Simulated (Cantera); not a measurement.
Input: 1 mol SiH2Cl2, 0.17 mol NO, a varied amount of O2, equilibrated at 13.3 mbar.

Equilibrium computed with Cantera from the NASA thermochemical tables; the gas is ideal and each condensed phase is pure. Candidate condensed phases: H2O, NH4Cl, Si, SiO2, Si2N2O, Si3N4; 47 gas species. Mutual solubility and eutectic melting of coexisting phases are not modelled. The tables' values for SiCl3 are old estimates. The tables hold silica as quartz up to 1696 K and as liquid above; real silica turns to tridymite and cristobalite and melts near 1996 K. The numbers say what is thermodynamically allowed, not how fast it happens.

Problem. What condenses at these points (T in °C, n(O2) in mol): (1102, 0.41); (1327, 0.79); (1177, 0.21); (1552, 0.51); (1627, 0.33)?

Solution. 
```tsv
T (°C)	n(O2) in mol	condensed phases	Si condensed (%)
1102	0.41	SiO2 + Si2N2O	62.2
1327	0.79	SiO2	86.8
1177	0.21	SiO2 + Si2N2O	41.6
1552	0.51	SiO2	33.1
1627	0.33	gas only	0.0
```
